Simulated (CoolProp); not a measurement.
The fluid at 437.84 K and 0.752 MPa expands adiabatically to 0.1 MPa with isentropic efficiency 0.7. The same conditions are run with several fluids, on thermodynamics alone (safety and materials aside).

Values from CoolProp's reference Helmholtz-energy equation of state of each fluid (c-C4F8 (RC318): Platzer 1990; trans-2-butene: Lemmon 2005; R134a: Tillner-Roth 1994; R1234ze(Z): Akasaka 2019; R507A: Lemmon 2003). The equations of Platzer and Polt are older, rougher fits. Blends and air are pseudo-pure fits.

Rank c-C4F8 (RC318), trans-2-butene, R134a, R1234ze(Z), R507A by work (kJ/kg), highest first.

trans-2-butene (81.8), R507A (47.0), R134a (45.4), R1234ze(Z) (40.1), c-C4F8 (RC318) (23.8)

| fluid | final temperature (K) | final density (kg/m³) |
|---|---|---|
| c-C4F8 (RC318) | 409.3 | 5.94 |
| trans-2-butene | 391.0 | 1.75 |
| R134a | 389.5 | 3.17 |
| R1234ze(Z) | 391.9 | 3.55 |
| R507A | 389.5 | 3.07 |
